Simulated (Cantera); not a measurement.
**Equilibrium for aluminium nitride and oxide growth: Al(CH₃)₃ + H₂O + H₂ + N₂O**

Feed: 1 mol Al(CH₃)₃, a varied amount of H₂O, 750 mol H₂, 2.6 mol N₂O, equilibrated at 1.00 Torr.

Method: chemical equilibrium by Gibbs-energy minimisation in Cantera with the NASA 1993 tables (ideal gas, pure condensed phases). Candidate condensed phases: Al, AlN, Al₂O₃, C, C₆H₆, C₇H₈, C₈H₁₈, H₂O; 148 gas species. The feed counts by its element totals alone. Mutual solubility and eutectic melting of coexisting phases are not modelled. Condensed phases not in the tables: aluminium oxynitride. Kinetics and transport are ignored.

Stable condensed phases:

```
T in °C \ n(H₂O) in mol
         0.32 0.41 0.53 0.68 0.87  1.1  1.4  1.8
   1775     A    A    A    A    A    A    A    A
   1725     A    A    A    A    A    A    B    B
   1675     A    A    A    A    A    B    B    B
   1625     A    A    A    A    B    B    B    B
   1575     A    A    A    B    B    B    B    B
   1525     A    A    A    B    B    B    B    B
   1475     A    A    A    B    B    B    B    B
   1425     A    A    A    B    B    B    B    B
   1375     A    A    A    B    B    B    B    B
   1325     C    C    D    D    D    D    B    B
   1275     C    C    D    D    D    D    D    B
```

A: gas only; B: Al₂O₃; C: AlN; D: AlN + Al₂O₃.
